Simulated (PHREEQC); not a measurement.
Part of a PHREEQC output (ion-association model, wateq4f.dat) (species under 1e-09 mol/kgw left out):

```
Initial solution 1.

-----------------------------Solution composition------------------------------

	Elements           Molality       Moles

	Cd                9.900e-05   9.900e-05
	Cl                8.080e-04   8.080e-04
	Na                1.306e-01   1.306e-01
	S(-2)             1.300e-01   1.300e-01

----------------------------Description of solution----------------------------

                                       pH  =   9.619      Charge balance
                                       pe  =   4.000
                        Activity of water  =   0.996
                 Ionic strength (mol/kgw)  =   1.308e-01
                       Mass of water (kg)  =   1.000e+00
                 Total alkalinity (eq/kg)  =   1.300e-01
                       Temperature (°C)  =  25.00
                  Electrical balance (eq)  =   3.556e-17
 Percent error, 100*(Cat-|An|)/(Cat+|An|)  =   0.00
                               Iterations  =  14
                                  Total H  = 1.111425e+02
                                  Total O  = 5.550627e+01

----------------------------Distribution of species----------------------------

                                               Log       Log       Log    mole V
   Species          Molality    Activity  Molality  Activity     Gamma  cm³/mol

   OH-             5.591e-05   4.142e-05    -4.252    -4.383    -0.130     (0)
   H2O             5.551e+01   9.956e-01     1.744    -0.002     0.000     18.07
Cd            9.900e-05
   Cd(HS)4-2       9.594e-05   3.312e-05    -4.018    -4.480    -0.462     (0)
   Cd(HS)3-        2.913e-06   2.233e-06    -5.536    -5.651    -0.115     (0)
   Cd(HS)2         1.495e-07   1.541e-07    -6.825    -6.812     0.013     (0)
Cl            8.080e-04
   Cl-             8.080e-04   6.013e-04    -3.093    -3.221    -0.128     (0)
Na            1.306e-01
   Na+             1.306e-01   1.002e-01    -0.884    -0.999    -0.115     (0)
S(-2)         1.300e-01
   HS-             1.293e-01   9.576e-02    -0.888    -1.019    -0.130     (0)
   H2S             1.955e-04   2.015e-04    -3.709    -3.696     0.013     (0)
   S-2             1.396e-04   4.807e-05    -3.855    -4.318    -0.463     (0)
   Cd(HS)4-2       9.594e-05   3.312e-05    -4.018    -4.480    -0.462     (0)
   Cd(HS)3-        2.913e-06   2.233e-06    -5.536    -5.651    -0.115     (0)
   Cd(HS)2         1.495e-07   1.541e-07    -6.825    -6.812     0.013     (0)

------------------------------Saturation indices-------------------------------

  Phase               SI** log IAP   log K(298 K,   1 atm)

  Cd(gamma)       -42.89    -29.30   13.59  Cd
  Cd(OH)2         -15.72     -2.07   13.65  Cd(OH)2
  Cd(OH)2(a)      -15.80     -2.07   13.73  Cd(OH)2
  CdCl2           -27.07    -27.75   -0.68  CdCl2
  CdCl2:2.5H2O    -25.81    -27.75   -1.94  CdCl2:2.5H2O
  CdCl2:H2O       -26.04    -27.75   -1.71  CdCl2:H2O
  CdMetal         -42.79    -29.30   13.49  Cd
  CdOHCl          -18.43    -14.91    3.52  CdOHCl
  Greenockite       3.23    -12.70  -15.93  CdS
  H2(g)           -27.24    -30.39   -3.15  H2
  H2O(g)           -1.51     -0.00    1.51  H2O
  H2S(g)           -2.70     -3.70   -1.00  H2S
  Halite           -5.80     -4.22    1.58  NaCl
  Monteponite     -15.84     -2.07   13.77  CdO
  O2(g)           -28.72    -31.61   -2.89  O2
  Sulfur           18.71      3.68  -15.03  S

**For a gas, SI = log10(fugacity). Fugacity = pressure * phi / 1 atm.
  For ideal gases, phi = 1.
```

Problem. What share of the Cd does its main species hold, and what mean charge does dissolved Cd carry?

Solution. Cd(HS)4-2 holds 97 % of the Cd; over all its species the charge per Cd is -1.97.

Precipitation was switched off in this run. Saturation is exceeded, for instance for Greenockite; the values hold only as long as no solid forms. The polysulfide entries of wateq4f.dat were taken out for this run. Rows of some solids may be left out of the saturation table. The pe isn't typed and stays at its default of 4, so the indices of metals, sulfur and redox gases mean little.
